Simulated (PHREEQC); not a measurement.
PHREEQC input (ion-association model, phreeqc.dat):

```
SOLUTION 1
  temp 25
  units mol/kgw
  pH 7 charge
  Cl 0.0087
END
```

Output (species under 1e-10 mol/kgw left out):

```
Initial solution 1.

-----------------------------Solution composition------------------------------

	Elements           Molality       Moles

	Cl                8.700e-03   8.700e-03

----------------------------Description of solution----------------------------

                                       pH  =   2.098      Charge balance
                                       pe  =   4.000
    Specific Conductance (µS/cm,  25°C)  = 3466
                        Density (g/cm³)  =   0.99720
                               Volume (L)  =   1.00312
                        Activity of water  =   1.000
                 Ionic strength (mol/kgw)  =   8.700e-03
                       Mass of water (kg)  =   1.000e+00
                 Total alkalinity (eq/kg)  =  -8.700e-03
                       Temperature (°C)  =  25.00
                  Electrical balance (eq)  =   2.466e-17
 Percent error, 100*(Cat-|An|)/(Cat+|An|)  =   0.00
                               Iterations  =  10
                                  Total H  = 1.110211e+02
                                  Total O  = 5.550622e+01

----------------------------Distribution of species----------------------------

                                               Log       Log       Log    mole V
   Species          Molality    Activity  Molality  Activity     Gamma  cm³/mol

   H+              8.700e-03   7.984e-03    -2.060    -2.098    -0.037      0.00
   H2O             5.551e+01   9.997e-01     1.744    -0.000     0.000     18.07
Cl            8.700e-03
   Cl-             8.700e-03   7.886e-03    -2.060    -2.103    -0.043     18.13

------------------------------Saturation indices-------------------------------

  Phase               SI** log IAP   log K(298 K,   1 atm)

  H2(g)           -12.24    -15.35   -3.10  H2
  H2O(g)           -1.50     -0.00    1.50  H2O
  O2(g)           -58.80    -61.69   -2.89  O2

**For a gas, SI = log10(fugacity). Fugacity = pressure * phi / 1 atm.
  For ideal gases, phi = 1.
```

Precipitation was switched off in this run. Rows of some solids may be left out of the saturation table. The pe isn't typed and stays at its default of 4, so the indices of metals, sulfur and redox gases mean little.
